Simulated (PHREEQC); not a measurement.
PHREEQC input (ion-association model, wateq4f.dat):

```
SOLUTION 1
  temp 25
  units mmol/kgw
  pH 7 charge
  Se(6) 38
  Na 76
  Cl 75.049
  Fe(3) 25
END
```

Output (species under 1e-12 mol/kgw left out):

```
Initial solution 1.

-----------------------------Solution composition------------------------------

	Elements           Molality       Moles

	Cl                7.505e-02   7.505e-02
	Fe(3)             2.500e-02   2.500e-02
	Na                7.600e-02   7.600e-02
	Se(6)             3.800e-02   3.800e-02

----------------------------Description of solution----------------------------

                                       pH  =   2.194      Charge balance
                                       pe  =   4.000
                        Activity of water  =   0.996
                 Ionic strength (mol/kgw)  =   2.319e-01
                       Mass of water (kg)  =   1.000e+00
                 Total alkalinity (eq/kg)  =  -5.005e-02
                       Temperature (°C)  =  25.00
                  Electrical balance (eq)  =   1.429e-15
 Percent error, 100*(Cat-|An|)/(Cat+|An|)  =   0.00
                               Iterations  =  11
                                  Total H  = 1.110366e+02
                                  Total O  = 5.567027e+01

----------------------------Distribution of species----------------------------

                                               Log       Log       Log    mole V
   Species          Molality    Activity  Molality  Activity     Gamma  cm³/mol

   H+              8.071e-03   6.392e-03    -2.093    -2.194    -0.101      0.00
   OH-             2.246e-12   1.561e-12   -11.649   -11.807    -0.158     (0)
   H2O             5.551e+01   9.964e-01     1.744    -0.002     0.000     18.07
Cl            7.505e-02
   Cl-             6.913e-02   4.842e-02    -1.160    -1.315    -0.155     (0)
   FeCl+2          5.079e-03   1.436e-03    -2.294    -2.843    -0.549     (0)
   FeCl2+          4.193e-04   3.106e-04    -3.377    -3.508    -0.130     (0)
   FeCl3           1.426e-06   1.504e-06    -5.846    -5.823     0.023     (0)
Fe(3)         2.500e-02
   Fe+3            8.020e-03   9.821e-04    -2.096    -3.008    -0.912     (0)
   FeCl+2          5.079e-03   1.436e-03    -2.294    -2.843    -0.549     (0)
   FeOH+2          3.496e-03   9.885e-04    -2.456    -3.005    -0.549     (0)
   Fe2(OH)2+4      3.197e-03   2.630e-05    -2.495    -4.580    -2.085     (0)
   Fe3(OH)4+5      5.072e-04   2.804e-07    -3.295    -6.552    -3.257     (0)
   FeCl2+          4.193e-04   3.106e-04    -3.377    -3.508    -0.130     (0)
   Fe(OH)2+        6.922e-05   5.103e-05    -4.160    -4.292    -0.132     (0)
   FeCl3           1.426e-06   1.504e-06    -5.846    -5.823     0.023     (0)
   Fe(OH)3         9.715e-10   1.025e-09    -9.013    -8.989     0.023     (0)
Na            7.600e-02
   Na+             7.600e-02   5.595e-02    -1.119    -1.252    -0.133     (0)
Se(6)         3.800e-02
   SeO4-2          3.397e-02   1.023e-02    -1.469    -1.990    -0.521     (0)
   HSeO4-          4.034e-03   2.989e-03    -2.394    -2.525    -0.130     (0)

------------------------------Saturation indices-------------------------------

  Phase               SI** log IAP   log K(298 K,   1 atm)

  Fe(OH)2.7Cl.3     5.56      2.52   -3.04  Fe(OH)2.7Cl0.3
  Fe(OH)3(a)       -1.32      3.57    4.89  Fe(OH)3
  Goethite          4.57      3.57   -1.00  FeOOH
  H2(g)           -12.39    -15.54   -3.15  H2
  H2O(g)           -1.51     -0.00    1.51  H2O
  Halite           -4.15     -2.57    1.58  NaCl
  Hematite         11.15      7.15   -4.01  Fe2O3
  Maghemite         0.76      7.15    6.39  Fe2O3
  O2(g)           -58.41    -61.31   -2.89  O2

**For a gas, SI = log10(fugacity). Fugacity = pressure * phi / 1 atm.
  For ideal gases, phi = 1.
```

Precipitation was switched off in this run. Saturation is exceeded, for instance for Hematite (slow to form), Goethite (slow to form); the values hold only as long as no solid forms. Rows of some solids may be left out of the saturation table. The pe isn't typed and stays at its default of 4, so the indices of metals, sulfur and redox gases mean little.
